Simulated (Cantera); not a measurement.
What does this Cantera script print?

```python
import numpy as np
import cantera as ct

gas_names = [...]  # 91 gases of nasa_gas.yaml made of C, Cl, H
cond_names = """
    C(gr) C6H6(L) C7H8(L) C8H18(L),n-octa
""".split()


# ... load() reads the species with a 1 bar reference pressure and builds the phases ...
atoms = {
    'CCl4': {'C': 1, 'CL': 4},
    'H2': {'H': 2},
}
top_T = {'C(gr)': 4500}  # K; cautious upper limits of use, not melting points


# ... equilibrate(T, P, feed) seeds the gas with the atoms and calls Mixture.equilibrate('TP', solver="vcs", rtol=1e-11, max_steps=5000) ...
results = []
feed = {'CCl4': 1, 'H2': 0.16}  # mol
P = 13332.2  # Pa
for T in [773, 873, 973, 1073, 1173, 1273, 1373, 1473, 1573, 1673, 1773, 1873]:
    mix = equilibrate(T, P, feed)
    results.append((T, P, feed, dict(zip(mix.species_names, mix.species_moles))))
    x = sorted(zip(gas.X, gas.species_names), reverse=True)
    print(f"T = {T:g} K  P = {P:g} Pa  gas = {mix.phase_moles(0):.4g} mol")
    print("   x: " + "  ".join(f"{s} {v:.3e}" for v, s in x if v > 1e-05))
    print("   condensed (mol): " + ("  ".join(f"{mix.phase(i).name} {mix.phase_moles(i):.4g}"
          for i in range(1, mix.n_phases) if mix.phase_moles(i) > 1e-12) or "none"))
```

It prints:

```
T = 773 K  P = 13332.2 Pa  gas = 2.127 mol
   x: CL2 8.341e-01  HCL 1.504e-01  CCL4 1.547e-02  CL 1.223e-05
   condensed (mol): C(gr) 0.9671
T = 873 K  P = 13332.2 Pa  gas = 2.153 mol
   x: CL2 8.481e-01  HCL 1.486e-01  CCL4 3.166e-03  CL 1.117e-04
   condensed (mol): C(gr) 0.9932
T = 973 K  P = 13332.2 Pa  gas = 2.159 mol
   x: CL2 8.502e-01  HCL 1.482e-01  CCL4 8.890e-04  CL 6.479e-04
   condensed (mol): C(gr) 0.9981
T = 1073 K  P = 13332.2 Pa  gas = 2.162 mol
   x: CL2 8.490e-01  HCL 1.480e-01  CL 2.714e-03  CCL4 3.171e-04
   condensed (mol): C(gr) 0.9993
T = 1173 K  P = 13332.2 Pa  gas = 2.169 mol
   x: CL2 8.434e-01  HCL 1.475e-01  CL 8.910e-03  CCL4 1.345e-04
   condensed (mol): C(gr) 0.9997
T = 1273 K  P = 13332.2 Pa  gas = 2.186 mol
   x: CL2 8.294e-01  HCL 1.464e-01  CL 2.420e-02  CCL4 6.422e-05
   condensed (mol): C(gr) 0.9999
T = 1373 K  P = 13332.2 Pa  gas = 2.222 mol
   x: CL2 7.997e-01  HCL 1.440e-01  CL 5.631e-02  CCL4 3.285e-05
   condensed (mol): C(gr) 0.9999
T = 1473 K  P = 13332.2 Pa  gas = 2.292 mol
   x: CL2 7.455e-01  HCL 1.396e-01  CL 1.148e-01  CCL4 1.712e-05
   condensed (mol): C(gr) 0.9999
T = 1573 K  P = 13332.2 Pa  gas = 2.41 mol
   x: CL2 6.595e-01  CL 2.077e-01  HCL 1.328e-01  C2CL2 1.344e-05
   condensed (mol): C(gr) 0.9999
T = 1673 K  P = 13332.2 Pa  gas = 2.595 mol
   x: CL2 5.415e-01  CL 3.351e-01  HCL 1.233e-01  C2CL2 2.921e-05
   condensed (mol): C(gr) 0.9998
T = 1773 K  P = 13332.2 Pa  gas = 2.849 mol
   x: CL 4.835e-01  CL2 4.041e-01  HCL 1.123e-01  C2CL2 5.164e-05
   condensed (mol): C(gr) 0.9997
T = 1873 K  P = 13332.2 Pa  gas = 3.146 mol
   x: CL 6.270e-01  CL2 2.712e-01  HCL 1.017e-01  C2CL2 7.482e-05
   condensed (mol): C(gr) 0.9995
```

Equilibrium computed with Cantera from the NASA thermochemical tables; the gas is ideal and each condensed phase is pure. Gases not in the tables: chlorinated aromatics.
